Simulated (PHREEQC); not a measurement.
PHREEQC input (ion-association model, wateq4f.dat):

```
SOLUTION 1
  temp 20
  units mol/kgw
  pH 7 charge
  N(5) 0.0018
  Cl 0.002438
  Ni 1.9e-05
  K 0.0024
END
```

Output:

```
Initial solution 1.

-----------------------------Solution composition------------------------------

	Elements           Molality       Moles

	Cl                2.438e-03   2.438e-03
	K                 2.400e-03   2.400e-03
	N(5)              1.800e-03   1.800e-03
	Ni                1.900e-05   1.900e-05

----------------------------Description of solution----------------------------

                                       pH  =   2.772      Charge balance
                                       pe  =   4.000
                        Activity of water  =   1.000
                 Ionic strength (mol/kgw)  =   4.257e-03
                       Mass of water (kg)  =   1.000e+00
                 Total alkalinity (eq/kg)  =  -1.800e-03
                       Temperature (°C)  =  20.00
                  Electrical balance (eq)  =   8.549e-12
 Percent error, 100*(Cat-|An|)/(Cat+|An|)  =   0.00
                               Iterations  =   6
                                  Total H  = 1.110142e+02
                                  Total O  = 5.551162e+01

----------------------------Distribution of species----------------------------

                                               Log       Log       Log    mole V
   Species          Molality    Activity  Molality  Activity     Gamma  cm³/mol

   H+              1.800e-03   1.689e-03    -2.745    -2.772    -0.028      0.00
   OH-             4.314e-12   4.019e-12   -11.365   -11.396    -0.031     (0)
   H2O             5.551e+01   9.999e-01     1.744    -0.000     0.000     18.05
Cl            2.438e-03
   Cl-             2.438e-03   2.272e-03    -2.613    -2.644    -0.031     (0)
   NiCl+           8.752e-08   8.162e-08    -7.058    -7.088    -0.030     (0)
   NiCl2           6.726e-10   6.732e-10    -9.172    -9.172     0.000     (0)
H(0)          4.244e-17
   H2              2.122e-17   2.124e-17   -16.673   -16.673     0.000     (0)
K             2.400e-03
   K+              2.400e-03   2.237e-03    -2.620    -2.650    -0.031     (0)
N(5)          1.800e-03
   NO3-            1.800e-03   1.676e-03    -2.745    -2.776    -0.031     (0)
Ni            1.900e-05
   Ni+2            1.891e-05   1.430e-05    -4.723    -4.845    -0.121     (0)
   NiCl+           8.752e-08   8.162e-08    -7.058    -7.088    -0.030     (0)
   NiCl2           6.726e-10   6.732e-10    -9.172    -9.172     0.000     (0)
   NiOH+           8.766e-13   8.175e-13   -12.057   -12.088    -0.030     (0)
   Ni(OH)2         5.008e-19   5.013e-19   -18.300   -18.300     0.000     (0)
   Ni(OH)3-        3.182e-27   2.968e-27   -26.497   -26.528    -0.030     (0)
O(0)          0.000e+00
   O2              0.000e+00   0.000e+00   -60.676   -60.676     0.000     (0)

------------------------------Saturation indices-------------------------------

  Phase               SI** log IAP   log K(293 K,   1 atm)

  Bunsenite       -12.05      0.70   12.75  NiO
  H2(g)           -13.54    -16.67   -3.13  H2
  H2O(g)           -1.64     -0.00    1.64  H2O
  Ni(OH)2          -9.72      0.70   10.42  Ni(OH)2
  O2(g)           -57.82    -60.68   -2.85  O2

**For a gas, SI = log10(fugacity). Fugacity = pressure * phi / 1 atm.
  For ideal gases, phi = 1.
```

Precipitation was switched off in this run. Complexes and solids missing from the database can't appear. Rows of some solids may be left out of the saturation table. The pe isn't typed and stays at its default of 4, so the indices of metals, sulfur and redox gases mean little.
